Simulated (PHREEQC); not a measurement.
PHREEQC input (ion-association model, phreeqc.dat):

```
SOLUTION 1
  temp 60
  units mmol/kgw
  pH 7 charge
  Br 12
  Cl 57
  Al 19
END
```

Output (species under 1e-08 mol/kgw left out):

```
Initial solution 1.

-----------------------------Solution composition------------------------------

	Elements           Molality       Moles

	Al                1.900e-02   1.900e-02
	Br                1.200e-02   1.200e-02
	Cl                5.700e-02   5.700e-02

----------------------------Description of solution----------------------------

                                       pH  =   2.012      Charge balance
                                       pe  =   4.000
    Specific Conductance (µS/cm,  60°C)  = 18257
                        Density (g/cm³)  =   0.98611
                               Volume (L)  =   1.01764
                        Activity of water  =   0.998
                 Ionic strength (mol/kgw)  =   1.259e-01
                       Mass of water (kg)  =   1.000e+00
                 Total alkalinity (eq/kg)  =  -1.200e-02
                       Temperature (°C)  =  60.00
                  Electrical balance (eq)  =   2.433e-14
 Percent error, 100*(Cat-|An|)/(Cat+|An|)  =   0.00
                               Iterations  =  14
                                  Total H  = 1.110246e+02
                                  Total O  = 5.550629e+01

----------------------------Distribution of species----------------------------

                                               Log       Log       Log    mole V
   Species          Molality    Activity  Molality  Activity     Gamma  cm³/mol

   H+              1.207e-02   9.728e-03    -1.918    -2.012    -0.094      0.00
   H2O             5.551e+01   9.983e-01     1.744    -0.001     0.000     18.32
Al            1.900e-02
   Al+3            1.893e-02   2.718e-03    -1.723    -2.566    -0.843    -43.22
   AlOH+2          6.865e-05   2.315e-05    -4.163    -4.636    -0.472    -28.28
   Al(OH)2+        2.937e-07   2.238e-07    -6.532    -6.650    -0.118     (0)
Br            1.200e-02
   Br-             1.200e-02   8.637e-03    -1.921    -2.064    -0.143     25.47
Cl            5.700e-02
   Cl-             5.700e-02   4.194e-02    -1.244    -1.377    -0.133     18.46

------------------------------Saturation indices-------------------------------

  Phase               SI** log IAP   log K(333 K,   1 atm)

  Al(OH)3(a)       -5.29      3.47    8.76  Al(OH)3
  Gibbsite         -2.89      3.47    6.35  Al(OH)3
  H2(g)           -12.17    -15.31   -3.14  H2
  H2O(g)           -0.71     -0.00    0.71  H2O
  O2(g)           -48.59    -51.65   -3.06  O2

**For a gas, SI = log10(fugacity). Fugacity = pressure * phi / 1 atm.
  For ideal gases, phi = 1.
```

No solid was allowed to form. Species that the database lacks are ignored. Constants without temperature data keep their 25 °C values here. Rows of some solids may be left out of the saturation table. The pe isn't typed and stays at its default of 4, so the indices of metals, sulfur and redox gases mean little. Solids whose constants lack an enthalpy keep their 25 °C log K in the table.
